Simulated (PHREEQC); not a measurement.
PHREEQC input (ion-association model, phreeqc.dat):

```
SOLUTION 1
  temp 25
  units mmol/kgw
  pH 7 charge
END
USE solution 1
INCREMENTAL_REACTIONS true
KINETICS 1
  Quartz
    -formula SiO2
    -m0 0.15
    -parms 6.1 1
  -steps 3000 1750 2790 4360 7000 11100 17500 27900 43600 70000 111000 175000 279000 436000 700000 1.11e+06
  -cvode true
EQUILIBRIUM_PHASES 1
  O2(g) -0.68 10
SELECTED_OUTPUT 1
  -reset false
  -pH true
  -pe true
  -ionic_strength true
  -water true
  -kinetic_reactants Quartz
  -totals Si
  -molalities H+ H4SiO4 OH- O2 H3SiO4- H2SiO4-2
  -saturation_indices Quartz
PRINT
  -reset false
END
```

Selected output (columns that matter, 16 of 16 rows; time (s) added in front):

```
time (s)	pH	mu	Si	m_H+	m_H4SiO4	m_OH-	si_Quartz	dk_Quartz
3000	6.9974	1.0064e-07	5.578e-11	1.0064e-07	5.5698e-11	1.0064e-07	-6.2737	-5.578e-11
4750	6.9974	1.0064e-07	8.8318e-11	1.0064e-07	8.8189e-11	1.0064e-07	-6.0742	-3.2538e-11
7540	6.9974	1.0064e-07	1.4019e-10	1.0064e-07	1.3999e-10	1.0064e-07	-5.8735	-5.1875e-11
11900	6.9974	1.0064e-07	2.2126e-10	1.0064e-07	2.2094e-10	1.0064e-07	-5.6753	-8.1067e-11
18900	6.9974	1.0064e-07	3.5141e-10	1.0064e-07	3.509e-10	1.0064e-07	-5.4744	-1.3015e-10
30000	6.9974	1.0064e-07	5.578e-10	1.0064e-07	5.5698e-10	1.0064e-07	-5.2737	-2.0638e-10
47500	6.9974	1.0064e-07	8.8318e-10	1.0064e-07	8.8188e-10	1.0064e-07	-5.0742	-3.2538e-10
75400	6.9974	1.0064e-07	1.4019e-09	1.0064e-07	1.3999e-09	1.0064e-07	-4.8735	-5.1875e-10
119000	6.9974	1.0064e-07	2.2126e-09	1.0064e-07	2.2093e-09	1.0064e-07	-4.6753	-8.1065e-10
189000	6.9974	1.0065e-07	3.5141e-09	1.0065e-07	3.5089e-09	1.0064e-07	-4.4744	-1.3015e-09
300000	6.9974	1.0065e-07	5.5778e-09	1.0065e-07	5.5696e-09	1.0064e-07	-4.2738	-2.0637e-09
475000	6.9973	1.0065e-07	8.8313e-09	1.0065e-07	8.8184e-09	1.0064e-07	-4.0742	-3.2535e-09
754000	6.9973	1.0065e-07	1.4018e-08	1.0065e-07	1.3998e-08	1.0063e-07	-3.8735	-5.1868e-09
1.19e+06	6.9973	1.0066e-07	2.2123e-08	1.0066e-07	2.2091e-08	1.0063e-07	-3.6754	-8.1048e-09
1.89e+06	6.9973	1.0067e-07	3.5133e-08	1.0067e-07	3.5082e-08	1.0062e-07	-3.4745	-1.3011e-08
3e+06	6.9972	1.0068e-07	5.576e-08	1.0068e-07	5.5678e-08	1.006e-07	-3.2739	-2.0627e-08
```

Species that the database lacks are ignored.
